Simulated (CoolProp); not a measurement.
The fluid at 331.05 K and 3.98 MPa is throttled through a valve to 0.267 MPa with no heat exchange. The same conditions are run with several fluids, on thermodynamics alone (safety and materials aside).

The numbers come from the reference Helmholtz-energy equation of state of each fluid (CF3OCH3 (HFE-143m): Akasaka 2012; R123: Younglove 1994; R1233zd(E): Akasaka 2022; chlorine: Thol 2021; vinyl chloride: Thol 2022) in CoolProp.

```
fluid               temperature change (K)                       final phase  final density (kg/m³)
------------------  ----------------------  --------------------------------  ---------------------
CF3OCH3 (HFE-143m)                   -56.8                                 …                   29.9
R123                                  -0.3  two-phase, vapour fraction 0.008                    838
R1233zd(E)                           -11.1  two-phase, vapour fraction 0.082                    154
chlorine                             -67.3  two-phase, vapour fraction 0.248                   36.1
vinyl chloride                       -45.4                                 …                      …
```

**Question.** Complete the blanks.

**Answer.** 
- CF3OCH3 (HFE-143m), final phase: two-phase, vapour fraction 0.426
- vinyl chloride, final phase: two-phase, vapour fraction 0.215
- vinyl chloride, final density (kg/m³): 33.7
